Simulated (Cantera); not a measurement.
Cantera run:

```python
import numpy as np
import cantera as ct

gas_names = [...]  # 123 gases of nasa_gas.yaml made of C, H, O, Si
cond_names = """
    C(gr) C6H6(L) C7H8(L) C8H18(L),n-octa H2O(s) H2O(L) Si(cr) Si(L) SiC(b) SiO2(Lqz) SiO2(hqz) SiO2(L)
""".split()


# ... load() reads the species with a 1 bar reference pressure and builds the phases ...
atoms = {
    'SiC': {'Si': 1, 'C': 1},
    'O2': {'O': 2},
    'H2': {'H': 2},
}
top_T = {'C(gr)': 4500, 'SiC(b)': 3050}  # K; cautious upper limits of use, not melting points


# ... equilibrate(T, P, feed) seeds the gas with the atoms and calls Mixture.equilibrate('TP', solver="vcs", rtol=1e-11, max_steps=5000) ...
results = []
P = 101325  # Pa
for T in [1148, 1248, 1348, 1448, 1548, 1648, 1748, 1848, 1948, 2048, 2148, 2248]:
    for m in [2.3, 6.8, 11, 16, 20, 25, 29, 34, 38, 43, 48]:
        feed = {'SiC': 1, 'O2': 0.055, 'H2': m}  # mol
        mix = equilibrate(T, P, feed)
        results.append((T, P, feed, dict(zip(mix.species_names, mix.species_moles))))

for T, P, feed, n in results:
    print(f"{T:7g} {feed['H2']:10.4g}  " + (" + ".join(c for c in cond_names if n.get(c, 0) > 1e-12) or "gas only"))
```

It prints:

```
   1148        2.3  C(gr) + SiC(b) + SiO2(hqz)
   1148        6.8  SiC(b) + SiO2(hqz)
   1148         11  SiC(b) + SiO2(hqz)
   1148         16  SiC(b) + SiO2(hqz)
   1148         20  SiC(b) + SiO2(hqz)
   1148         25  SiC(b) + SiO2(hqz)
   1148         29  SiC(b) + SiO2(hqz)
   1148         34  SiC(b) + SiO2(hqz)
   1148         38  SiC(b) + SiO2(hqz)
   1148         43  SiC(b) + SiO2(hqz)
   1148         48  SiC(b) + SiO2(hqz)
   1248        2.3  C(gr) + SiC(b) + SiO2(hqz)
   1248        6.8  SiC(b) + SiO2(hqz)
   1248         11  SiC(b) + SiO2(hqz)
   1248         16  SiC(b) + SiO2(hqz)
   1248         20  SiC(b) + SiO2(hqz)
   1248         25  SiC(b) + SiO2(hqz)
   1248         29  SiC(b) + SiO2(hqz)
   1248         34  SiC(b) + SiO2(hqz)
   1248         38  SiC(b) + SiO2(hqz)
   1248         43  SiC(b) + SiO2(hqz)
   1248         48  SiC(b) + SiO2(hqz)
   1348        2.3  C(gr) + SiC(b) + SiO2(hqz)
   1348        6.8  C(gr) + SiC(b) + SiO2(hqz)
   1348         11  SiC(b) + SiO2(hqz)
   1348         16  SiC(b) + SiO2(hqz)
   1348         20  SiC(b) + SiO2(hqz)
   1348         25  SiC(b) + SiO2(hqz)
   1348         29  SiC(b) + SiO2(hqz)
   1348         34  SiC(b) + SiO2(hqz)
   1348         38  SiC(b) + SiO2(hqz)
   1348         43  SiC(b) + SiO2(hqz)
   1348         48  SiC(b) + SiO2(hqz)
   1448        2.3  C(gr) + SiC(b) + SiO2(hqz)
   1448        6.8  SiC(b) + SiO2(hqz)
   1448         11  SiC(b) + SiO2(hqz)
   1448         16  SiC(b) + SiO2(hqz)
   1448         20  SiC(b) + SiO2(hqz)
   1448         25  SiC(b) + SiO2(hqz)
   1448         29  SiC(b) + SiO2(hqz)
   1448         34  SiC(b) + SiO2(hqz)
   1448         38  SiC(b) + SiO2(hqz)
   1448         43  SiC(b) + SiO2(hqz)
   1448         48  SiC(b) + SiO2(hqz)
   1548        2.3  SiC(b) + SiO2(hqz)
   1548        6.8  SiC(b) + SiO2(hqz)
   1548         11  SiC(b) + SiO2(hqz)
   1548         16  SiC(b) + SiO2(hqz)
   1548         20  SiC(b) + SiO2(hqz)
   1548         25  SiC(b) + SiO2(hqz)
   1548         29  SiC(b) + SiO2(hqz)
   1548         34  SiC(b) + SiO2(hqz)
   1548         38  SiC(b) + SiO2(hqz)
   1548         43  SiC(b) + SiO2(hqz)
   1548         48  SiC(b) + SiO2(hqz)
   1648        2.3  SiC(b) + SiO2(hqz)
   1648        6.8  SiC(b) + SiO2(hqz)
   1648         11  SiC(b) + SiO2(hqz)
   1648         16  SiC(b) + SiO2(hqz)
   1648         20  SiC(b) + SiO2(hqz)
   1648         25  SiC(b)
   1648         29  SiC(b)
   1648         34  SiC(b)
   1648         38  SiC(b)
   1648         43  SiC(b)
   1648         48  SiC(b)
   1748        2.3  SiC(b) + SiO2(L)
   1748        6.8  SiC(b)
   1748         11  SiC(b)
   1748         16  SiC(b)
   1748         20  SiC(b)
   1748         25  SiC(b)
   1748         29  SiC(b)
   1748         34  SiC(b)
   1748         38  SiC(b)
   1748         43  SiC(b)
   1748         48  SiC(b)
   1848        2.3  SiC(b)
   1848        6.8  SiC(b)
   1848         11  SiC(b)
   1848         16  SiC(b)
   1848         20  SiC(b)
   1848         25  SiC(b)
   1848         29  SiC(b)
   1848         34  SiC(b)
   1848         38  SiC(b)
   1848         43  SiC(b)
   1848         48  SiC(b)
   1948        2.3  SiC(b)
   1948        6.8  SiC(b)
   1948         11  SiC(b)
   1948         16  SiC(b)
   1948         20  SiC(b)
   1948         25  SiC(b)
   1948         29  SiC(b)
   1948         34  SiC(b)
   1948         38  SiC(b)
   1948         43  SiC(b)
   1948         48  SiC(b)
   2048        2.3  SiC(b)
   2048        6.8  SiC(b)
   2048         11  SiC(b)
   2048         16  SiC(b)
   2048         20  SiC(b)
   2048         25  SiC(b)
   2048         29  SiC(b)
   2048         34  SiC(b)
   2048         38  SiC(b)
   2048         43  SiC(b)
   2048         48  SiC(b)
   2148        2.3  SiC(b)
   2148        6.8  SiC(b)
   2148         11  SiC(b)
   2148         16  SiC(b)
   2148         20  SiC(b)
   2148         25  SiC(b)
   2148         29  SiC(b)
   2148         34  SiC(b)
   2148         38  SiC(b)
   2148         43  SiC(b)
   2148         48  SiC(b)
   2248        2.3  SiC(b)
   2248        6.8  SiC(b)
   2248         11  SiC(b)
   2248         16  SiC(b)
   2248         20  SiC(b)
   2248         25  SiC(b)
   2248         29  SiC(b)
   2248         34  SiC(b)
   2248         38  SiC(b)
   2248         43  SiC(b)
   2248         48  SiC(b)
```

Equilibrium computed with Cantera from the NASA thermochemical tables; the gas is ideal and each condensed phase is pure. Mutual solubility and eutectic melting of coexisting phases are not modelled. The tables hold silica as quartz up to 1696 K and as liquid above; real silica turns to tridymite and cristobalite and melts near 1996 K.
